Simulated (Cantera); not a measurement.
Predominance diagram of B at 602 °C against the partial pressures of O2 and N2 (log10, bar). Source: NASA polynomial tables (part measured, part estimated), evaluated in Cantera. Candidates: B(s), BN(s), B2O3(l). Only these pure phases compete in this equilibrium. 

Problem. Which phase is stable at these pairs, and which metal-bearing vapour leads over it? (-5.8, -12.3); (-28.8, -12.3); (-2.9, -10.4); (-17.2, -12.3); (-5.8, -8.5); (-5.8, -2.8); (-31.6, -14.2)

Solution. 
| log p(O2) | log p(N2) | phase | chief vapour | log p (bar) |
|---|---|---|---|---|
| -5.8 | -12.3 | B2O3(l) | B2O3 | -14.5 |
| -28.8 | -12.3 | B2O3(l) | B2O3 | -14.5 |
| -2.9 | -10.4 | B2O3(l) | BO2 | -14.0 |
| -17.2 | -12.3 | B2O3(l) | B2O3 | -14.5 |
| -5.8 | -8.5 | B2O3(l) | B2O3 | -14.5 |
| -5.8 | -2.8 | B2O3(l) | B2O3 | -14.5 |
| -31.6 | -14.2 | B2O3(l) | B2O3 | -14.5 |
